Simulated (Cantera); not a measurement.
Cantera with NASA thermochemical tables; ideal gases at 1 bar, condensed phases pure. Values are per mole of reaction as written; species without (g) are pure solids or liquids, kept so even where they would boil at 1 bar.

3 CaO + N2O(g) = 3 Ca(g) + 2 NO2(g)

```json
[
 {"T (K)": "598", "ΔH° (kJ)": "(withheld)", "ΔS° (J/K)": "(withheld)", "ΔG° (kJ)": "(withheld)", "log10 K": "(withheld)"},
 {"T (K)": "798", "ΔH° (kJ)": "(withheld)", "ΔS° (J/K)": "(withheld)", "ΔG° (kJ)": "(withheld)", "log10 K": "(withheld)"},
 {"T (K)": "998", "ΔH° (kJ)": "2394.9", "ΔS° (J/K)": "559.3", "ΔG° (kJ)": "1836.7", "log10 K": "-96.13"},
 {"T (K)": "1198", "ΔH° (kJ)": "(withheld)", "ΔS° (J/K)": "(withheld)", "ΔG° (kJ)": "(withheld)", "log10 K": "(withheld)"},
 {"T (K)": "1398", "ΔH° (kJ)": "(withheld)", "ΔS° (J/K)": "(withheld)", "ΔG° (kJ)": "(withheld)", "log10 K": "(withheld)"}
]
```

Question: Fill in the missing entries.

Answer: 
- 598, ΔH° (kJ): 2413.5
- 598, ΔS° (J/K): 583.1
- 598, ΔG° (kJ): 2064.8
- 598, log10 K: -180.35
- 798, ΔH° (kJ): 2404.3
- 798, ΔS° (J/K): 569.9
- 798, ΔG° (kJ): 1949.5
- 798, log10 K: -127.61
- 1198, ΔH° (kJ): 2385.1
- 1198, ΔS° (J/K): 550.4
- 1198, ΔG° (kJ): 1725.7
- 1198, log10 K: -75.24
- 1398, ΔH° (kJ): 2374.9
- 1398, ΔS° (J/K): 542.5
- 1398, ΔG° (kJ): 1616.4
- 1398, log10 K: -60.39
